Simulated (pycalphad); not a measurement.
Source of the numbers: pycalphad with the COST 507 light-alloy database (1999); pressure 1 atm. These are 1990s assessments: newer ones move some temperatures and phases.

Problem. Which phases does Si-78 at.% Zr hold at 1458 K, with what compositions and amounts?

Solution. SIZR3 with 75.0 at.% Zr and BCC_A2 with >99.99 at.% Zr. The lever rule gives (78 − 75.0)/(100.0 − 75.0) = 0.12 of BCC_A2 and 0.88 of SIZR3.

Problem. Which phases does Si-40 at.% Zr hold at 2148 K, with what compositions and amounts?

Solution. LIQUID with 24.9 at.% Zr and SIZR with 50.0 at.% Zr. The lever rule gives (40 − 24.9)/(50.0 − 24.9) = 0.60 of SIZR and 0.40 of LIQUID.

Problem. Which phases does Si-88 at.% Zr hold at 1880 K, with what compositions and amounts?

Solution. SIZR3 with 75.0 at.% Zr and LIQUID with 90.0 at.% Zr. The lever rule gives (88 − 75.0)/(90.0 − 75.0) = 0.87 of LIQUID and 0.13 of SIZR3.

Problem. Which phases does Si-81 at.% Zr hold at 922 K, with what compositions and amounts?

Solution. SIZR3 with 75.0 at.% Zr and HCP_A3 with >99.99 at.% Zr. The lever rule gives (81 − 75.0)/(100.0 − 75.0) = 0.24 of HCP_A3 and 0.76 of SIZR3.

Database names, with the compositions (at.%) that they take in these runs: SIZR: Si 50 Zr 50; SIZR3: Zr 75 Si 25. BCC_A2 is bcc; HCP_A3 is hcp.
